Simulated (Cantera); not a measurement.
**Equilibrium for carbon deposition, reforming and gasification: CO + NH3**

Charge: 1 mol CO, 0.016 mol NH3, held at 100 Torr.

Equilibrium computed with Cantera from the NASA thermochemical tables; the gas is ideal and each condensed phase is pure. Candidate condensed phases: C, C6H6, C7H8, C8H18, H2O; 169 gas species. Ions and electrons are included (thermal ionisation). Kinetics and transport are ignored.

```csv
T (K),x CO,x H,x O,x C
3000,0.953,0.0336,4.95e-6,3.27e-6
3500,0.947,0.0440,0.000103,8.39e-5
4000,0.945,0.0452,0.00103,0.000939
4500,0.934,0.0451,0.00632,0.00605
5000,0.892,0.0441,0.0268,0.0262
```
x: gas mole fraction; nothing condenses.

From 3000 K to 5000 K nothing is condensed. The main C-bearing gas is CO throughout.
